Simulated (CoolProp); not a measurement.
The fluid at 293.15 K and 10.8 MPa is throttled through a valve to 4.68 MPa with no heat exchange. The same conditions are run with several fluids, on thermodynamics alone (safety and materials aside).

Model: reference Helmholtz-energy equation of state of each fluid (CHF3 (R23): Penoncello 2003; R1224YDZ: Akasaka 2023; n-octane: Beckmüller 2019; c-C4F8 (RC318): Platzer 1990; benzene: Thol 2012), in CoolProp. The equations of Platzer and Polt are older, rougher fits.

```json
[
 {"fluid": "CHF3 (R23)", "temperature change (K)": "-5.1", "final density (kg/m³)": "936"},
 {"fluid": "R1224YDZ", "temperature change (K)": "+1.9", "final density (kg/m³)": "1380"},
 {"fluid": "n-octane", "temperature change (K)": "+2.7", "final density (kg/m³)": "704"},
 {"fluid": "c-C4F8 (RC318)", "temperature change (K)": "+1.3", "final density (kg/m³)": "1540"},
 {"fluid": "benzene", "temperature change (K)": "+2.7", "final density (kg/m³)": "880"}
]
```
